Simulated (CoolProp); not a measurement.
A simple Rankine cycle with R1234yf: condensing at 316.15 K, boiler at 2.69 MPa, turbine inlet 409 K, turbine efficiency 0.65, pump efficiency 0.8, no recuperator. Each further row changes one setting.

Computed with CoolProp (reference Helmholtz-energy equation of state, Lemmon 2022).

```json
[
 {"case": "as stated", "thermal efficiency (%)": "5.6", "net work (kJ/kg)": "12.0", "heat in (kJ/kg)": "216", "turbine exit temperature (K)": "(withheld)", "volume ratio over the turbine": "2.61"},
 {"case": "condensing temperature 308.15 K", "thermal efficiency (%)": "(withheld)", "net work (kJ/kg)": "15.1", "heat in (kJ/kg)": "228", "turbine exit temperature (K)": "377.9", "volume ratio over the turbine": "3.22"},
 {"case": "boiler pressure 1.88 MPa", "thermal efficiency (%)": "3.5", "net work (kJ/kg)": "8.00", "heat in (kJ/kg)": "225", "turbine exit temperature (K)": "(withheld)", "volume ratio over the turbine": "1.75"},
 {"case": "turbine efficiency 0.55", "thermal efficiency (%)": "4.6", "net work (kJ/kg)": "9.88", "heat in (kJ/kg)": "216", "turbine exit temperature (K)": "384.7", "volume ratio over the turbine": "2.63"}
]
```

Task: What belongs in the gaps?

Result: 
- as stated, turbine exit temperature (K): 382.8
- condensing temperature 308.15 K, thermal efficiency (%): 6.6
- boiler pressure 1.88 MPa, turbine exit temperature (K): 394.7
